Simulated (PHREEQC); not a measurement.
Predominance of Mn at 25 °C: total Mn 4e-05 mol/kgw, in an inert sodium salt; pH is set by adding NaOH or an inert acid, and the ionic strength runs from 0.0012 to 0.40 mol/kgw over the map. No CO2 enters from the air. The second axis is log10 of total C(4) in mol/kgw; Mn is present as Mn(2), closed to oxygen. Solids allowed: Rhodochrosite, Pyrochroite. Others were left out.  Each point names the form that holds most of the Mn.

Equilibrium calculation in PHREEQC: ion-association model, wateq4f.dat.

```
log total C(4) | pH from 2 to 12 in steps of 0.83
    -1 | AAAAABBBBBBBB
 -1.42 | AAAAAABBBBBBB
 -1.83 | AAAAAABBBBBBC
 -2.25 | AAAAAABBBBBBC
 -2.67 | AAAAAABBBBBBC
 -3.08 | AAAAAAABBBBBC
  -3.5 | AAAAAAABBBBBC
 -3.92 | AAAAAAAABBBCC
 -4.33 | AAAAAAAABBBCC
 -4.75 | AAAAAAAAAACCC
 -5.17 | AAAAAAAAAACCC
 -5.58 | AAAAAAAAAACCC
    -6 | AAAAAAAAAACCC
```

Key: A = Mn+2, B = Rhodochrosite (solid), C = Pyrochroite (solid).

Phases and species missing from the database can't appear, and slow reactions may keep a real system off this map.
